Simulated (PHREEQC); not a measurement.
Predominance of Fe at 25 °C: total Fe 3e-06 mol/kgw, F 0.0002, in an inert sodium salt; pH is set by adding NaOH or an inert acid, and the ionic strength runs from 0.0016 to 0.14 mol/kgw over the map. No CO2 enters from the air. The second axis is pe, inside the stability field of water, with full redox equilibrium. The run lets Goethite, Magnetite precipitate or redissolve, and no other solid.  Each point names the form that holds most of the Fe.

The numbers come from PHREEQC with the ion-association model, wateq4f.dat.

Task: Which form predominates at each of these points? (1) pH 8, pe 3.5 (Eh 0.21 V); (2) pH 13, pe -10 (Eh -0.59 V); (3) pH 11, pe -8.5 (Eh -0.50 V); (4) pH 4, pe 0.5 (Eh 0.03 V); (5) pH 3, pe 2 (Eh 0.12 V); (6) pH 13, pe 6.5 (Eh 0.38 V).

Result: (1) Goethite (solid); (2) Magnetite (solid); (3) Magnetite (solid); (4) Fe+2; (5) Fe+2; (6) Goethite (solid).

Phases and species missing from the database can't appear, and slow reactions may keep a real system off this map. Fluoro complexes past AlF4- and FeF3 are missing from the database. Solid Fe(OH)2 and iron metal are not in the database.
